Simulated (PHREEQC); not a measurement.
PHREEQC input (ion-association model, wateq4f.dat):

```
SOLUTION 1
  temp 25
  units mol/kgw
  pH 7 charge
  S(6) 0.006
  Na 0.172
  Se(4) 0.083
END
```

Output (species under 1e-10 mol/kgw left out):

```
Initial solution 1.

-----------------------------Solution composition------------------------------

	Elements           Molality       Moles

	Na                1.720e-01   1.720e-01
	S(6)              6.000e-03   6.000e-03
	Se(4)             8.300e-02   8.300e-02

----------------------------Description of solution----------------------------

                                       pH  =   9.211      Charge balance
                                       pe  =   4.000
                        Activity of water  =   0.996
                 Ionic strength (mol/kgw)  =   2.527e-01
                       Mass of water (kg)  =   1.000e+00
                 Total alkalinity (eq/kg)  =  -6.000e-03
                       Temperature (°C)  =  25.00
                  Electrical balance (eq)  =  -1.798e-11
 Percent error, 100*(Cat-|An|)/(Cat+|An|)  =  -0.00
                               Iterations  =   7
                                  Total H  = 1.110185e+02
                                  Total O  = 5.577924e+01

----------------------------Distribution of species----------------------------

                                               Log       Log       Log    mole V
   Species          Molality    Activity  Molality  Activity     Gamma  cm³/mol

   OH-             2.353e-05   1.619e-05    -4.628    -4.791    -0.162     (0)
   H+              7.807e-10   6.157e-10    -9.108    -9.211    -0.103      0.00
   H2O             5.551e+01   9.956e-01     1.744    -0.002     0.000     18.07
Na            1.720e-01
   Na+             1.709e-01   1.251e-01    -0.767    -0.903    -0.135     (0)
   NaSO4-          1.120e-03   8.199e-04    -2.951    -3.086    -0.136     (0)
S(6)          6.000e-03
   SO4-2           4.880e-03   1.308e-03    -2.312    -2.883    -0.572     (0)
   NaSO4-          1.120e-03   8.199e-04    -2.951    -3.086    -0.136     (0)
   HSO4-           1.098e-10   7.828e-11    -9.959   -10.106    -0.147     (0)
Se(4)         8.300e-02
   SeO3-2          7.698e-02   2.283e-02    -1.114    -1.641    -0.528     (0)
   HSeO3-          6.024e-03   4.445e-03    -2.220    -2.352    -0.132     (0)
   H2SeO3          1.452e-09   1.539e-09    -8.838    -8.813     0.025     (0)

------------------------------Saturation indices-------------------------------

  Phase               SI** log IAP   log K(298 K,   1 atm)

  H2(g)           -26.42    -29.57   -3.15  H2
  H2O(g)           -1.51     -0.00    1.51  H2O
  Mirabilite       -3.59     -4.71   -1.11  Na2SO4:10H2O
  O2(g)           -30.35    -33.24   -2.89  O2
  SeO2            -11.68    -20.06   -8.38  SeO2
  Thenardite       -4.51     -4.69   -0.18  Na2SO4

**For a gas, SI = log10(fugacity). Fugacity = pressure * phi / 1 atm.
  For ideal gases, phi = 1.
```

No solid was allowed to form. Species that the database lacks are ignored. Rows of some solids may be left out of the saturation table. The pe isn't typed and stays at its default of 4, so the indices of metals, sulfur and redox gases mean little.
